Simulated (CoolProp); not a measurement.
A single-stage vapour-compression cycle with the fluid: evaporating at 204.15 K (dew point), condensing at 257.15 K (bubble point), superheat 8 K, subcooling 0 K, compressor efficiency 0.9, no pressure losses. The same conditions are run with several fluids, on thermodynamics alone (safety and materials aside).

Computed with CoolProp (reference Helmholtz-energy equation of state of each fluid (CH3F (R41): Lemmon 2006; R1123: Akasaka 2020; R13: Platzer 1990; carbonyl sulfide: Lemmon 2006; hydrogen sulfide: Lemmon 2006; nitrous oxide: Lemmon 2006)). The equations of Platzer and Polt are older, rougher fits.

```json
[
 {"fluid": "CH3F (R41)", "cooling COP": "2.57", "pressure ratio": "7.79", "discharge temperature (K)": "351.3", "refrigerating effect (kJ/kg)": "367", "volumetric capacity (kJ/m³)": "1230"},
 {"fluid": "R1123", "cooling COP": "2.68", "pressure ratio": "9.88", "discharge temperature (K)": "301.0", "refrigerating effect (kJ/kg)": "166", "volumetric capacity (kJ/m³)": "528"},
 {"fluid": "R13", "cooling COP": "2.50", "pressure ratio": "6.82", "discharge temperature (K)": "291.1", "refrigerating effect (kJ/kg)": "94.9", "volumetric capacity (kJ/m³)": "1120"},
 {"fluid": "carbonyl sulfide", "cooling COP": "2.73", "pressure ratio": "10.1", "discharge temperature (K)": "358.1", "refrigerating effect (kJ/kg)": "263", "volumetric capacity (kJ/m³)": "350"},
 {"fluid": "hydrogen sulfide", "cooling COP": "2.64", "pressure ratio": "9.81", "discharge temperature (K)": "388.4", "refrigerating effect (kJ/kg)": "458", "volumetric capacity (kJ/m³)": "573"},
 {"fluid": "nitrous oxide", "cooling COP": "2.51", "pressure ratio": "7.07", "discharge temperature (K)": "344.5", "refrigerating effect (kJ/kg)": "260", "volumetric capacity (kJ/m³)": "1950"}
]
```
